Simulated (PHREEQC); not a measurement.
Predominance of As at 25 °C: total As 4e-06 mol/kgw, in an inert sodium salt; pH is set by adding NaOH or an inert acid, and the ionic strength runs from 0.010 to 0.15 mol/kgw over the map. No CO2 enters from the air. The second axis is pe, inside the stability field of water, with full redox equilibrium. The run lets Arsenolite, As_native precipitate or redissolve, and no other solid.  Each point names the form that holds most of the As.

The numbers come from PHREEQC with the ion-association model, wateq4f.dat.

Q: Which form predominates at each of these points? (1) pH 1, pe 14 (Eh 0.83 V); (2) pH 5, pe 11 (Eh 0.65 V); (3) pH 4, pe 2 (Eh 0.12 V).

A: (1) H3AsO4 (aq); (2) H2AsO4-; (3) H3AsO3 (aq).

Phases and species missing from the database can't appear, and slow reactions may keep a real system off this map.
